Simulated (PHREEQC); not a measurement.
PHREEQC input (ion-association model, phreeqc.dat):

```
SOLUTION 1
  temp 2.2
  units mol/kgw
  pH 7 charge
  Li 0.0096
END
```

Output (species under 1e-12 mol/kgw left out):

```
Initial solution 1.

-----------------------------Solution composition------------------------------

	Elements           Molality       Moles

	Li                9.600e-03   9.600e-03

----------------------------Description of solution----------------------------

                                       pH  =  12.784      Charge balance
                                       pe  =   4.000
    Specific Conductance (µS/cm,   2°C)  = 1136
                        Density (g/cm³)  =   1.00024
                               Volume (L)  =   0.99999
                        Activity of water  =   1.000
                 Ionic strength (mol/kgw)  =   9.600e-03
                       Mass of water (kg)  =   1.000e+00
                 Total alkalinity (eq/kg)  =   9.600e-03
                       Temperature (°C)  =   2.20
                  Electrical balance (eq)  =  -3.816e-17
 Percent error, 100*(Cat-|An|)/(Cat+|An|)  =  -0.00
                               Iterations  =   9
                                  Total H  = 1.110220e+02
                                  Total O  = 5.551582e+01

----------------------------Distribution of species----------------------------

                                               Log       Log       Log    mole V
   Species          Molality    Activity  Molality  Activity     Gamma  cm³/mol

   OH-             9.600e-03   8.687e-03    -2.018    -2.061    -0.043     -5.80
   H2O             5.551e+01   9.997e-01     1.744    -0.000     0.000     18.02
Li            9.600e-03
   Li+             9.600e-03   8.745e-03    -2.018    -2.058    -0.040     -0.53

------------------------------Saturation indices-------------------------------

  Phase               SI** log IAP   log K(275 K,   1 atm)

  H2(g)           -33.59    -36.61   -3.02  H2
  H2O(g)           -2.14     -0.00    2.14  H2O
  O2(g)           -24.44    -27.12   -2.68  O2

**For a gas, SI = log10(fugacity). Fugacity = pressure * phi / 1 atm.
  For ideal gases, phi = 1.
```

Precipitation was switched off in this run. At this temperature some constants are extrapolated from 25 °C, and those without enthalpy data are left unchanged. Rows of some solids may be left out of the saturation table. The pe isn't typed and stays at its default of 4, so the indices of metals, sulfur and redox gases mean little. Solids whose constants lack an enthalpy keep their 25 °C log K in the table.
